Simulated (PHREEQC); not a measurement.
Part of a PHREEQC output (ion-association model, wateq4f.dat) (species under 1e-09 mol/kgw left out):

```
Initial solution 1.

-----------------------------Solution composition------------------------------

	Elements           Molality       Moles

	Cl                2.264e-02   2.264e-02
	N(5)              4.200e-04   4.200e-04
	Na                1.900e-02   1.900e-02
	Pb                1.820e-03   1.820e-03
	Zn                2.100e-04   2.100e-04

----------------------------Description of solution----------------------------

                                       pH  =   5.391      Charge balance
                                       pe  =   4.000
                        Activity of water  =   0.999
                 Ionic strength (mol/kgw)  =   2.422e-02
                       Mass of water (kg)  =   1.000e+00
                 Total alkalinity (eq/kg)  =   2.472e-14
                       Temperature (°C)  =   5.00
                  Electrical balance (eq)  =   5.545e-13
 Percent error, 100*(Cat-|An|)/(Cat+|An|)  =   0.00
                               Iterations  =   6
                                  Total H  = 1.110124e+02
                                  Total O  = 5.550748e+01

----------------------------Distribution of species----------------------------

                                               Log       Log       Log    mole V
   Species          Molality    Activity  Molality  Activity     Gamma  cm³/mol

   H+              4.588e-06   4.063e-06    -5.338    -5.391    -0.053      0.00
   H2O             5.551e+01   9.993e-01     1.744    -0.000     0.000     18.02
Cl            2.264e-02
   Cl-             2.220e-02   1.912e-02    -1.654    -1.719    -0.065     (0)
   PbCl+           4.029e-04   3.485e-04    -3.395    -3.458    -0.063     (0)
   PbCl2           1.567e-05   1.576e-05    -4.805    -4.802     0.002     (0)
   ZnCl+           2.787e-06   2.405e-06    -5.555    -5.619    -0.064     (0)
   PbCl3-          2.424e-07   2.097e-07    -6.615    -6.678    -0.063     (0)
   ZnCl2           4.393e-08   4.417e-08    -7.357    -7.355     0.002     (0)
   ZnOHCl          1.863e-08   1.873e-08    -7.730    -7.727     0.002     (0)
   PbCl4-2         2.905e-09   1.627e-09    -8.537    -8.789    -0.252     (0)
N(5)          4.200e-04
   NO3-            4.153e-04   3.561e-04    -3.382    -3.448    -0.067     (0)
   PbNO3+          4.744e-06   4.104e-06    -5.324    -5.387    -0.063     (0)
Na            1.900e-02
   Na+             1.900e-02   1.647e-02    -1.721    -1.783    -0.062     (0)
Pb            1.820e-03
   Pb+2            1.392e-03   7.792e-04    -2.856    -3.108    -0.252     (0)
   PbCl+           4.029e-04   3.485e-04    -3.395    -3.458    -0.063     (0)
   PbCl2           1.567e-05   1.576e-05    -4.805    -4.802     0.002     (0)
   PbNO3+          4.744e-06   4.104e-06    -5.324    -5.387    -0.063     (0)
   PbOH+           4.320e-06   3.737e-06    -5.364    -5.427    -0.063     (0)
   PbCl3-          2.424e-07   2.097e-07    -6.615    -6.678    -0.063     (0)
   Pb2OH+3         2.404e-07   6.519e-08    -6.619    -7.186    -0.567     (0)
   PbCl4-2         2.905e-09   1.627e-09    -8.537    -8.789    -0.252     (0)
Zn            2.100e-04
   Zn+2            2.071e-04   1.203e-04    -3.684    -3.920    -0.236     (0)
   ZnCl+           2.787e-06   2.405e-06    -5.555    -5.619    -0.064     (0)
   ZnCl2           4.393e-08   4.417e-08    -7.357    -7.355     0.002     (0)
   ZnOHCl          1.863e-08   1.873e-08    -7.730    -7.727     0.002     (0)
   ZnOH+           7.378e-09   6.382e-09    -8.132    -8.195    -0.063     (0)

------------------------------Saturation indices-------------------------------

  Phase               SI** log IAP   log K(278 K,   1 atm)

  Cotunnite        -1.48     -6.55   -5.07  PbCl2
  H2(g)           -18.78    -21.84   -3.06  H2
  H2O(g)           -2.06     -0.00    2.06  H2O
  Halite           -5.04     -3.50    1.53  NaCl
  Litharge         -5.91      7.67   13.58  PbO
  Massicot         -6.12      7.67   13.79  PbO
  Minium          -37.30     41.80   79.11  Pb3O4
  O2(g)           -52.91    -55.62   -2.71  O2
  Pb(OH)2          -1.21      7.67    8.89  Pb(OH)2
  Pb2O(OH)2       -10.85     15.35   26.20  PbO:Pb(OH)2
  Pb2O3           -26.91     34.13   61.04  Pb2O3
  PbMetal         -15.36    -11.11    4.25  Pb
  PbO:0.3H2O       -5.31      7.67   12.98  PbO:0.33H2O
  Plattnerite     -26.57     26.46   53.03  PbO2
  Zincite(c)       -5.43      6.86   12.29  ZnO
  Zn(NO3)2:6H2O   -13.97    -10.82    3.15  Zn(NO3)2:6H2O
  Zn(OH)2-a        -5.59      6.86   12.45  Zn(OH)2
  Zn(OH)2-b        -4.89      6.86   11.75  Zn(OH)2
  Zn(OH)2-c        -5.34      6.86   12.20  Zn(OH)2
  Zn(OH)2-e        -4.64      6.86   11.50  Zn(OH)2
  Zn(OH)2-g        -4.85      6.86   11.71  Zn(OH)2
  Zn2(OH)3Cl       -8.59      6.61   15.20  Zn2(OH)3Cl
  Zn5(OH)8Cl2     -18.41     20.09   38.50  Zn5(OH)8Cl2
  ZnCl2           -15.31     -7.36    7.95  ZnCl2
  ZnMetal         -39.62    -11.92   27.70  Zn
  ZnO(a)           -4.45      6.86   11.31  ZnO

**For a gas, SI = log10(fugacity). Fugacity = pressure * phi / 1 atm.
  For ideal gases, phi = 1.
```

Problem. What share of the Cl does its main species hold, and what mean charge does dissolved Cl carry?

Solution. Cl- holds 98 % of the Cl; over all its species the charge per Cl is -0.96.

This is a speciation only: nothing precipitates in the calculation. At this temperature some constants are extrapolated from 25 °C, and those without enthalpy data are left unchanged. Rows of some solids may be left out of the saturation table. The pe isn't typed and stays at its default of 4, so the indices of metals, sulfur and redox gases mean little. Solids whose constants lack an enthalpy keep their 25 °C log K in the table.
